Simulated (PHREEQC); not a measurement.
PHREEQC input (ion-association model, wateq4f.dat):

```
SOLUTION 1
  temp 55
  units mmol/kgw
  pH 4.12
  pe 10.6
  Na 2.6
  K 0.977
  Ca 1.81
  Mg 0.235
  Cl 2.98 charge
  S(6) 2.49
  O(0) 0.00511
END
```

Output (species under 1e-08 mol/kgw left out):

```
Initial solution 1.

-----------------------------Solution composition------------------------------

	Elements           Molality       Moles

	Ca                1.810e-03   1.810e-03
	Cl                2.793e-03   2.793e-03  Charge balance
	K                 9.770e-04   9.770e-04
	Mg                2.350e-04   2.350e-04
	Na                2.600e-03   2.600e-03
	O(0)              5.110e-06   5.110e-06
	S(6)              2.490e-03   2.490e-03

----------------------------Description of solution----------------------------

                                       pH  =   4.120
                                       pe  =  10.600
                        Activity of water  =   1.000
                 Ionic strength (mol/kgw)  =   1.062e-02
                       Mass of water (kg)  =   1.000e+00
                 Total alkalinity (eq/kg)  =  -1.063e-04
                       Temperature (°C)  =  55.00
                  Electrical balance (eq)  =  -8.674e-19
 Percent error, 100*(Cat-|An|)/(Cat+|An|)  =  -0.00
                               Iterations  =   9
                                  Total H  = 1.110125e+02
                                  Total O  = 5.551618e+01

---------------------------------Redox couples---------------------------------

	Redox couple             pe  Eh (volts)

	O(-2)/O(0)          13.7441      0.8949

----------------------------Distribution of species----------------------------

                                               Log       Log       Log    mole V
   Species          Molality    Activity  Molality  Activity     Gamma  cm³/mol

   H+              8.366e-05   7.586e-05    -4.077    -4.120    -0.043      0.00
   H2O             5.551e+01   9.998e-01     1.744    -0.000     0.000     18.28
Ca            1.810e-03
   Ca+2            1.485e-03   9.624e-04    -2.828    -3.017    -0.188     (0)
   CaSO4           3.251e-04   3.259e-04    -3.488    -3.487     0.001     (0)
   CaHSO4+         2.592e-07   2.317e-07    -6.586    -6.635    -0.049     (0)
Cl            2.793e-03
   Cl-             2.793e-03   2.492e-03    -2.554    -2.603    -0.050     (0)
K             9.770e-04
   K+              9.628e-04   8.590e-04    -3.016    -3.066    -0.050     (0)
   KSO4-           1.424e-05   1.278e-05    -4.847    -4.894    -0.047     (0)
Mg            2.350e-04
   Mg+2            1.672e-04   1.092e-04    -3.777    -3.962    -0.185     (0)
   MgSO4           6.779e-05   6.796e-05    -4.169    -4.168     0.001     (0)
Na            2.600e-03
   Na+             2.580e-03   2.309e-03    -2.588    -2.637    -0.048     (0)
   NaSO4-          2.017e-05   1.810e-05    -4.695    -4.742    -0.047     (0)
O(0)          5.110e-06
   O2              2.555e-06   2.561e-06    -5.593    -5.592     0.001     (0)
S(6)          2.490e-03
   SO4-2           2.040e-03   1.316e-03    -2.690    -2.881    -0.190     (0)
   CaSO4           3.251e-04   3.259e-04    -3.488    -3.487     0.001     (0)
   MgSO4           6.779e-05   6.796e-05    -4.169    -4.168     0.001     (0)
   HSO4-           2.237e-05   2.002e-05    -4.650    -4.699    -0.048     (0)
   NaSO4-          2.017e-05   1.810e-05    -4.695    -4.742    -0.047     (0)
   KSO4-           1.424e-05   1.278e-05    -4.847    -4.894    -0.047     (0)
   CaHSO4+         2.592e-07   2.317e-07    -6.586    -6.635    -0.049     (0)

------------------------------Saturation indices-------------------------------

  Phase               SI** log IAP   log K(328 K,   1 atm)

  Brucite         -10.75      4.28   15.02  Mg(OH)2
  Epsomite         -4.89     -6.84   -1.95  MgSO4:7H2O
  Gypsum           -1.26     -5.90   -4.64  CaSO4:2H2O
  H2(g)           -29.44    -32.71   -3.27  H2
  H2O(g)           -0.80     -0.00    0.80  H2O
  Halite           -6.88     -5.24    1.64  NaCl
  Mirabilite       -8.31     -8.15    0.16  Na2SO4:10H2O
  O2(g)            -2.54     -5.59   -3.05  O2
  Portlandite     -15.50      5.22   20.72  Ca(OH)2
  Thenardite       -7.94     -8.15   -0.22  Na2SO4

**For a gas, SI = log10(fugacity). Fugacity = pressure * phi / 1 atm.
  For ideal gases, phi = 1.
```

No solid was allowed to form. At this temperature some constants are extrapolated from 25 °C, and those without enthalpy data are left unchanged. Rows of some solids may be left out of the saturation table. Solids whose constants lack an enthalpy keep their 25 °C log K in the table.
